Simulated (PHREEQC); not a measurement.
Acid mine or pickling water (model solution)

A made-up water analysis in mmol/kgw, 20 °C, pH 3.1, pe 10.4:

```
constituent  mmol/kgw
-----------  --------
Na               6.62
K              0.0344
Ca               3.58
Mg               1.54
Cl               4.38
S(6)             7.26
B             0.00368
Zn              0.247
Mn(2)          0.0452
F                 0.3
```

Valence states are taken as typed.

All values are PHREEQC results (ion-association model, phreeqc.dat), not measurements.

**Question.** Give the saturation index SI = log(IAP/K) of Fluorite (CaF2), Gypsum (CaSO4:2H2O), before anything precipitates. Which could form?

**Answer.** Fluorite +0.08; Gypsum -0.74. Supersaturated: Fluorite. (pH 3.10.)

Real BF4- forms and hydrolyses slowly; the run takes it at equilibrium.

A positive SI says that a solid can form, not how fast.
